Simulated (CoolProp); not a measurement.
A single-stage vapour-compression cycle with the fluid: evaporating at 323.15 K (dew point), condensing at 343.15 K (bubble point), superheat 8 K, subcooling 5 K, compressor efficiency 0.9, no pressure losses. The same conditions are run with several fluids, on thermodynamics alone (safety and materials aside).

Model: reference Helmholtz-energy equation of state of each fluid (diethyl ether: Thol 2014; R1233zd(E): Akasaka 2022; cis-2-butene: Lemmon 2005; R1234ze(Z): Akasaka 2019; R1234yf: Lemmon 2022; propane: Lemmon 2009), in CoolProp.

```
fluid          cooling COP  pressure ratio  discharge temperature (K)  refrigerating effect (kJ/kg)  volumetric capacity (kJ/m³)
-------------  -----------  --------------  -------------------------  ----------------------------  ---------------------------
diethyl ether         14.0            1.81                      347.2                           322                         1570
R1233zd(E)            13.8            1.74                      349.4                           166                         2510
cis-2-butene          13.7            1.66                      351.6                           342                         3450
R1234ze(Z)            13.7            1.72                      351.1                           177                         3220
R1234yf               12.2            1.57                      351.0                           109                         7690
propane               12.1            1.51                      353.6                           257                         9310
```
